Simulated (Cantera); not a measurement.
Cantera with NASA thermochemical tables; ideal gases at 1 bar, condensed phases pure. Values are per mole of reaction as written; species without (g) are pure solids or liquids, kept so even where they would boil at 1 bar.

Task: Between 1600 and 2050 K, where is each reaction favourable under standard conditions?
- B₂O₃ + 2 N(g) → B₂O₂(g) + N₂O(g)

Result: 
- B₂O₃ + 2 N(g) → B₂O₂(g) + N₂O(g): ΔG° is -150 kJ at 1600 K and -160 kJ at 2050 K; it stays negative (K > 1). ΔH° is -123 kJ and ΔS° 18 J/K at 2050 K.
